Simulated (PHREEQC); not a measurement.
PHREEQC input (ion-association model, phreeqc.dat):

```
SOLUTION 1
  temp 80
  units mmol/kgw
  pH 7 charge
END
USE solution 1
INCREMENTAL_REACTIONS true
KINETICS 1
  Quartz
    -formula SiO2
    -m0 0.61
    -parms 0.37 1
  -steps 1.875e+06 1.875e+06 1.875e+06 1.875e+06 1.875e+06 1.875e+06 1.87e+06 1.88e+06 1.88e+06 1.87e+06 1.87e+06 1.88e+06 1.88e+06 1.87e+06 1.87e+06 1.88e+06
  -cvode true
EQUILIBRIUM_PHASES 1
  CO2(g) -0.5 10
  O2(g) -0.68 10
SELECTED_OUTPUT 1
  -reset false
  -pH true
  -pe true
  -ionic_strength true
  -water true
  -kinetic_reactants Quartz
  -totals C Si C(-4) C(4)
  -molalities H+ H4SiO4 CO3-2 OH- O2 HCO3- CO2 (CO2)2 H3SiO4- H2SiO4-2
  -saturation_indices Quartz SiO2(a)
PRINT
  -reset false
END
```

Selected output (columns that matter, 16 of 16 rows; time (s) added in front):

```
time (s)	mu	Si	m_H+	m_H4SiO4	si_Quartz	si_SiO2(a)	k_Quartz	dk_Quartz
1.875e+06	4.3157e-05	2.4469e-06	4.3157e-05	2.4469e-06	-2.3147	-3.2814	0.61	-2.4469e-06
3.75e+06	4.3157e-05	4.882e-06	4.3157e-05	4.8819e-06	-2.0147	-2.9814	0.61	-2.4351e-06
5.625e+06	4.3157e-05	7.3053e-06	4.3157e-05	7.3052e-06	-1.8397	-2.8064	0.60999	-2.4233e-06
7.5e+06	4.3157e-05	9.7168e-06	4.3157e-05	9.7167e-06	-1.7158	-2.6825	0.60999	-2.4115e-06
9.375e+06	4.3158e-05	1.2117e-05	4.3157e-05	1.2116e-05	-1.6199	-2.5866	0.60999	-2.3998e-06
1.125e+07	4.3158e-05	1.4505e-05	4.3157e-05	1.4505e-05	-1.5418	-2.5085	0.60999	-2.3882e-06
1.312e+07	4.3158e-05	1.6875e-05	4.3157e-05	1.6875e-05	-1.4761	-2.4427	0.60998	-2.3703e-06
1.5e+07	4.3158e-05	1.9247e-05	4.3157e-05	1.9246e-05	-1.4189	-2.3856	0.60998	-2.3714e-06
1.688e+07	4.3158e-05	2.1606e-05	4.3157e-05	2.1606e-05	-1.3687	-2.3354	0.60998	-2.3599e-06
1.875e+07	4.3158e-05	2.3942e-05	4.3157e-05	2.3942e-05	-1.3241	-2.2908	0.60998	-2.3359e-06
2.062e+07	4.3158e-05	2.6267e-05	4.3157e-05	2.6267e-05	-1.2839	-2.2506	0.60997	-2.3246e-06
2.25e+07	4.3158e-05	2.8593e-05	4.3157e-05	2.8592e-05	-1.247	-2.2137	0.60997	-2.3257e-06
2.438e+07	4.3158e-05	3.0907e-05	4.3158e-05	3.0907e-05	-1.2132	-2.1799	0.60997	-2.3144e-06
2.625e+07	4.3158e-05	3.3198e-05	4.3158e-05	3.3198e-05	-1.1822	-2.1489	0.60997	-2.291e-06
2.812e+07	4.3158e-05	3.5478e-05	4.3158e-05	3.5478e-05	-1.1533	-2.12	0.60996	-2.2799e-06
3e+07	4.3158e-05	3.7759e-05	4.3158e-05	3.7759e-05	-1.1263	-2.093	0.60996	-2.281e-06
```

Away from 25 °C the constants follow the database's enthalpies or fits; those with neither stay at their 25 °C values.
